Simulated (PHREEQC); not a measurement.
Part of a PHREEQC output (ion-association model, phreeqc.dat) (species under 1e-09 mol/kgw left out):

```
Initial solution 1.

-----------------------------Solution composition------------------------------

	Elements           Molality       Moles

	Cl                6.610e-03   6.610e-03
	F                 4.800e-04   4.800e-04
	N(-3)             6.400e-03   6.400e-03
	Na                6.900e-04   6.900e-04

----------------------------Description of solution----------------------------

                                       pH  =   5.304      Charge balance
                                       pe  =   4.000
    Specific Conductance (µS/cm,  76°C)  = 2325
                        Density (g/cm³)  =   0.97438
                               Volume (L)  =   1.02668
                        Activity of water  =   1.000
                 Ionic strength (mol/kgw)  =   7.081e-03
                       Mass of water (kg)  =   1.000e+00
                 Total alkalinity (eq/kg)  =   3.655e-17
                       Temperature (°C)  =  76.00
                  Electrical balance (eq)  =   1.430e-16
 Percent error, 100*(Cat-|An|)/(Cat+|An|)  =   0.00
                               Iterations  =   7
                                  Total H  = 1.110380e+02
                                  Total O  = 5.550622e+01

----------------------------Distribution of species----------------------------

                                               Log       Log       Log    mole V
   Species          Molality    Activity  Molality  Activity     Gamma  cm³/mol

   H+              5.419e-06   4.966e-06    -5.266    -5.304    -0.038      0.00
   OH-             4.783e-08   4.329e-08    -7.320    -7.364    -0.043     -4.39
   H2O             5.551e+01   9.998e-01     1.744    -0.000     0.000     18.49
Cl            6.610e-03
   Cl-             6.610e-03   5.986e-03    -2.180    -2.223    -0.043     17.61
F             4.800e-04
   F-              4.712e-04   4.265e-04    -3.327    -3.370    -0.043     -2.39
   HF              8.628e-06   8.642e-06    -5.064    -5.063     0.001     13.84
   NaF             1.534e-07   1.537e-07    -6.814    -6.813     0.001      8.39
   HF2-            1.760e-08   1.596e-08    -7.754    -7.797    -0.043     22.44
N(-3)         6.400e-03
   NH4+            6.386e-03   5.765e-03    -2.195    -2.239    -0.044     18.05
   NH3             1.402e-05   1.404e-05    -4.853    -4.853     0.001     24.48
Na            6.900e-04
   Na+             6.898e-04   6.261e-04    -3.161    -3.203    -0.042      0.09
   NaF             1.534e-07   1.537e-07    -6.814    -6.813     0.001      8.39

------------------------------Saturation indices-------------------------------

  Phase               SI** log IAP   log K(349 K,   1 atm)

  H2(g)           -18.81    -21.95   -3.13  H2
  H2O(g)           -0.40     -0.00    0.40  H2O
  Halite           -7.03     -5.43    1.61  NaCl
  NH3(g)           -5.77     -4.85    0.92  NH3
  O2(g)           -31.33    -34.43   -3.10  O2

**For a gas, SI = log10(fugacity). Fugacity = pressure * phi / 1 atm.
  For ideal gases, phi = 1.
```

Task: What share of the F does its main species hold, and what mean charge does dissolved F carry?

Result: F- holds 98 % of the F; over all its species the charge per F is -0.98.

This is a speciation only: nothing precipitates in the calculation. Constants without temperature data keep their 25 °C values here. Rows of some solids may be left out of the saturation table. The pe isn't typed and stays at its default of 4, so the indices of metals, sulfur and redox gases mean little. Solids whose constants lack an enthalpy keep their 25 °C log K in the table.
